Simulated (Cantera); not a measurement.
An isothermal, constant-pressure homogeneous reactor starts with 0.985 % C2H4, 0.522 % O2, 98.5 % N2, equivalence ratio 5.7, at 1198 K and 1650 Torr.

Cantera simulation using GRI-Mech 3.0 (53 species, 325 reactions); the numbers are that mechanism's predictions, not measurements. GRI-Mech 3.0 was tuned for natural gas; its chemistry of ethylene as a main component is partial and can be far from experiment. GRI-Mech 3.0 stops at C3 and has no aromatics, soot or wall deposition, so with more carbon than oxygen in the feed, carbon stays in small species such as C2H2 where larger ones or solid carbon would form.

x: mole fraction; the columns are a selection and need not sum to one.

```csv
t (s),x C2H4,x O2,x H2,x CH2,x NO,x NO2,x OH
8.00e-5,0.00985,0.00522,1.21e-8,<1e-12,<1e-12,<1e-12,<1e-12
0.000295,0.00985,0.00522,(withheld),<1e-12,<1e-12,<1e-12,1.13e-10
0.00109,0.00790,0.00368,0.00107,1.65e-7,1.79e-9,3.90e-11,2.22e-6
0.00400,0.00565,0.00150,0.00313,4.07e-8,2.57e-9,4.45e-11,2.62e-7
0.0147,(withheld),(withheld),(withheld),(withheld),(withheld),1.19e-11,(withheld)
0.0543,0.00350,0.000117,0.00540,1.82e-9,6.03e-10,2.09e-12,2.82e-9
0.200,0.00270,2.48e-5,0.00616,2.39e-10,3.60e-10,<1e-12,4.57e-10
0.737,0.00201,4.09e-6,0.00683,2.61e-11,2.95e-10,<1e-12,1.41e-10
2.71,0.00138,2.62e-7,0.00743,1.43e-12,2.61e-10,<1e-12,7.28e-11
10.0,0.000968,3.10e-10,0.00782,<1e-12,1.95e-10,<1e-12,5.85e-11
```

**Question.** Complete the blanks.

**Answer.** 
- 0.000295, x H2: 5.41e-8
- 0.0147, x C2H4: 0.00442
- 0.0147, x O2: 0.000486
- 0.0147, x H2: 0.00446
- 0.0147, x CH2: 1.12e-8
- 0.0147, x NO: 1.40e-9
- 0.0147, x OH: 3.08e-8
